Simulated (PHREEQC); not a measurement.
## Buffer: an equilibrium model

Consider water at 25 °C with 0.053 mol H3PO4, 0.15 mol Na2CO3 and 0.13 mol KCl per kg of water. Closed to the air; pH follows from the charge balance.

All values are PHREEQC results (ion-association model, wateq4f.dat), not measurements.

Each row changes one thing in this solution. No solid was allowed to form.

```csv
case,pH,ionic strength (mol/kgw),Na+ (mol/kgw),HCO3- (mol/kgw),NaCO3- (mol/kgw),CO3-2 (mol/kgw),SI of Nahcolite (NaHCO3),SI of Natron (Na2CO3:10H2O)
as made,9.17,0.458,0.264,0.0993,0.0239,0.0202,-1.34,-2.52
H3PO4 replaced by K3PO4 at the same molality,11.96,0.722,0.228,0.000561,0.0711,0.0783,-3.67,-2.14
H3PO4 left out,11.28,0.428,0.225,0.00278,0.0746,0.0725,-2.96,-2.08
diluted 5-fold with water,9.49,0.0988,0.0567,0.0208,0.00253,0.00622,-2.59,-4.02
Na2CO3 from 0.15 to 0.135 mol/kgw,9.01,0.431,0.243,0.0995,0.0154,0.0138,-1.37,-2.74
H3PO4 from 0.053 to 0.0053 mol/kgw,10.65,0.432,0.229,0.0112,0.0705,0.0677,-2.35,___
diluted 2-fold with water,9.32,0.238,0.137,___,0.00938,0.0126,-1.88,-3.14
```

### Question
Some entries are withheld; supply them.

### Answer

- H3PO4 from 0.053 to 0.0053 mol/kgw, SI of Natron (Na2CO3:10H2O): -2.10
- diluted 2-fold with water, HCO3- (mol/kgw): 0.0510

The ionic strength passes 0.7 mol/kgw, the rough limit of the ion-association models, in H3PO4 replaced by K3PO4 at the same molality. Complexes and solids missing from the database can't appear. H3PO4, which wateq4f.dat lacks, is added to it with the constant of phreeqc.dat.
